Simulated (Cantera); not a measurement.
Reactions in the system Cu-F-N-O

Cantera with NASA thermochemical tables; ideal gases at 1 bar, condensed phases pure. Values are per mole of reaction as written; species without (g) are pure solids or liquids, kept so even where they would boil at 1 bar.

O2(g) + 2 CuF2(g) → 2 CuO + 2 F2(g)

```tsv
T (K)	ΔH° (kJ)	ΔS° (J/K)	ΔG° (kJ)	log10 K
300	221.8	-248.4	296.3	-51.59
473	226.3	-236.7	338.2	-37.35
573	229.3	-231.0	361.6	-32.97
673	232.4	-226.0	384.5	-29.84
773	235.6	-221.5	406.8	-27.49
873	239.0	-217.4	428.8	-25.66
973	242.5	-213.6	450.3	-24.18
1073	246.2	-210.0	471.5	-22.95
1173	250.0	-206.6	492.3	-21.92
```

3 O2(g) + 12 CuF2 + 4 N2(g) → 8 NF3(g) + 6 Cu2O

```tsv
T (K)	ΔH° (kJ)	ΔS° (J/K)	ΔG° (kJ)	log10 K	condensed phases
300	4388.8	328.4	4290.2	-746.98	CuF2(s), Cu2O(s)
473	4358.4	248.1	4241.0	-468.33	CuF2(s), Cu2O(s)
573	4340.9	214.7	4217.9	-384.50	CuF2(s), Cu2O(s)
673	4322.8	185.6	4197.9	-325.81	CuF2(s), Cu2O(s)
773	4304.3	160.0	4180.6	-282.50	CuF2(s), Cu2O(s)
873	4285.5	137.1	4165.8	-249.25	CuF2(s), Cu2O(s)
973	4266.7	116.7	4153.1	-222.95	CuF2(s), Cu2O(s)
1073	4247.6	98.1	4142.4	-201.65	CuF2(s), Cu2O(s)
1173	3559.8	-521.8	4171.9	-185.77	CuF2(l), Cu2O(s)
```
